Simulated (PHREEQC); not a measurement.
0.21 mol of Quartz (SiO2) reacts with 1 kg of water at 10 °C by the database's rate law, with 37 m² per mol, salt factor 1. Oxygen is held at 0.21 atm. CO2 is held at log p = -1.5 (atm). Nothing may precipitate in this run.

Base run: PHREEQC, ion-association model, phreeqc.dat. Each further column changes one thing. The table gives dissolved Si (mol/kgw).

```tsv
time (s)	base	surface area ten times larger	temperature from 10 to 25 °C
100000	2.31e-9	2.31e-8	1.58e-8
251000	5.79e-9	5.79e-8	3.96e-8
1000000	2.31e-8	2.30e-7	1.58e-7
3980000	9.18e-8	9.10e-7	[?]
1.00e7	2.30e-7	2.26e-6	[?]
2.51e7	5.76e-7	[?]	[?]
1.00e8	2.26e-6	1.92e-5	1.46e-5
```

Q: What belongs in the gaps?

A: 
- 3980000, temperature from 10 to 25 °C: 6.26e-7
- 1.00e7, temperature from 10 to 25 °C: 1.57e-6
- 2.51e7, surface area ten times larger: 5.52e-6
- 2.51e7, temperature from 10 to 25 °C: 3.89e-6

Constants without temperature data keep their 25 °C values here.
